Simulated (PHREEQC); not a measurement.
Part of a PHREEQC output (Pitzer model, pitzer.dat) (species under 1e-09 mol/kgw left out):

```
Initial solution 1.

-----------------------------Solution composition------------------------------

	Elements           Molality       Moles

	C(4)              1.746e-05   1.746e-05  Equilibrium with CO2(g)
	Cl                8.500e-01   8.500e-01
	Li                8.500e-01   8.500e-01

----------------------------Description of solution----------------------------

                                       pH  =   5.428      Charge balance
                                       pe  =   4.000
    Specific Conductance (µS/cm,  25°C)  = 63708
                        Density (g/cm³)  =   1.01724
                               Volume (L)  =   1.01848
                        Activity of water  =   0.970
                 Ionic strength (mol/kgw)  =   8.500e-01
                       Mass of water (kg)  =   1.000e+00
                 Total alkalinity (eq/kg)  =   2.149e-16
                       Total CO2 (mol/kg)  =   1.746e-05
                       Temperature (°C)  =  25.00
                  Electrical balance (eq)  =  -2.811e-11
 Percent error, 100*(Cat-|An|)/(Cat+|An|)  =  -0.00
                               Iterations  =  21
                         Gamma iterations  =   4
                      Osmotic coefficient  =   0.99958
                         Density of water  =   0.99704
                                  Total H  = 1.110124e+02
                                  Total O  = 5.550626e+01

----------------------------Distribution of species----------------------------

                                                    MacInnes  MacInnes
                                MacInnes       Log       Log       Log    mole V
   Species          Molality    Activity  Molality  Activity     Gamma  cm³/mol

   H+              3.809e-06   3.730e-06    -5.419    -5.428    -0.009      0.00
   OH-             6.446e-09   2.632e-09    -8.191    -8.580    -0.389     -2.34
   H2O             5.551e+01   9.699e-01     1.744    -0.013     0.000     18.07
C(4)          1.746e-05
   CO2             1.366e-05   1.355e-05    -4.864    -4.868    -0.004     34.43
   HCO3-           3.801e-06   1.605e-06    -5.420    -5.795    -0.375     26.99
Cl            8.500e-01
   Cl-             8.500e-01   5.219e-01    -0.071    -0.282    -0.212     18.88
Li            8.500e-01
   Li+             8.500e-01   8.009e-01    -0.071    -0.096    -0.026     -0.63

------------------------------Saturation indices-------------------------------

  Phase               SI** log IAP   log K(298 K,   1 atm)

  CO2(g)           -3.40     -4.87   -1.47  CO2	 Pressure   0.0 atm, phi 1.000
  H2O(g)           -1.52     -0.01    1.50  H2O

**For a gas, SI = log10(fugacity). Fugacity = pressure * phi / 1 atm.
  For ideal gases, phi = 1.
```

What share of the C does its main species hold, and what mean charge does dissolved C carry?

CO2 holds 78 % of the C; over all its species the charge per C is -0.22.

This is a speciation only: nothing precipitates in the calculation. Rows of some solids may be left out of the saturation table. The pe isn't typed and stays at its default of 4, so the indices of metals, sulfur and redox gases mean little.
